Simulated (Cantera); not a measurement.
Input: 1 mol Al(CH3)3, 320 mol NH3, 1000 mol N2, 0.48 mol O2.

These are equilibrium values from Cantera (NASA tables, ideal gas, pure condensed phases), not measurements of a reactor. Candidate condensed phases: Al, AlN, Al2O3, C, C6H6, C7H8, C8H18, H2O; 148 gas species. The feed counts by its element totals alone. Mutual solubility and eutectic melting of coexisting phases are not modelled. Condensed phases not in the tables: aluminium oxynitride. The numbers say what is thermodynamically allowed, not how fast it happens.

What condenses at these points (T in K, P in Pa): (2148, 4600); (1848, 1700); (1248, 100000); (1098, 100000); (1998, 13000); (1548, 77); (2148, 220); (1398, 4600)?


```csv
T (K),P in Pa,condensed phases,Al condensed (%)
2148,4600,gas only,0.0
1848,1700,AlN,17.8
1248,100000,AlN + Al2O3 + C,100.0
1098,100000,AlN + Al2O3,100.0
1998,13000,AlN,12.6
1548,77,AlN + C,97.2
2148,220,gas only,0.0
1398,4600,AlN + C,100.0
```
